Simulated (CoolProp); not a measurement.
A single-stage vapour-compression cycle with R1234ze(Z): evaporating at 316.15 K (dew point), condensing at 378.15 K (bubble point), superheat 5 K, subcooling 5 K, compressor efficiency 0.9, no pressure losses. Each further row changes one setting.

Values from CoolProp's reference Helmholtz-energy equation of state, Akasaka 2019.

```json
[
 {"case": "as stated", "cooling COP": "3.27", "pressure ratio": "4.72", "discharge temperature (K)": "382.8", "refrigerating effect (kJ/kg)": "117", "volumetric capacity (kJ/m³)": "1770"},
 {"case": "evaporating temperature 321.15 K", "cooling COP": "3.72", "pressure ratio": "4.07", "discharge temperature (K)": "…", "refrigerating effect (kJ/kg)": "120", "volumetric capacity (kJ/m³)": "2100"},
 {"case": "condensing temperature 373.15 K", "cooling COP": "3.73", "pressure ratio": "4.25", "discharge temperature (K)": "377.8", "refrigerating effect (kJ/kg)": "125", "volumetric capacity (kJ/m³)": "1890"},
 {"case": "subcooling 10 K", "cooling COP": "…", "pressure ratio": "4.72", "discharge temperature (K)": "382.8", "refrigerating effect (kJ/kg)": "125", "volumetric capacity (kJ/m³)": "1890"},
 {"case": "superheat 15 K", "cooling COP": "…", "pressure ratio": "4.72", "discharge temperature (K)": "391.6", "refrigerating effect (kJ/kg)": "…", "volumetric capacity (kJ/m³)": "1830"},
 {"case": "compressor efficiency 0.8", "cooling COP": "2.91", "pressure ratio": "4.72", "discharge temperature (K)": "386.1", "refrigerating effect (kJ/kg)": "117", "volumetric capacity (kJ/m³)": "1770"}
]
```

Q: What belongs in the gaps?

A: 
- evaporating temperature 321.15 K, discharge temperature (K): 382.6
- subcooling 10 K, cooling COP: 3.49
- superheat 15 K, cooling COP: 3.36
- superheat 15 K, refrigerating effect (kJ/kg): 127
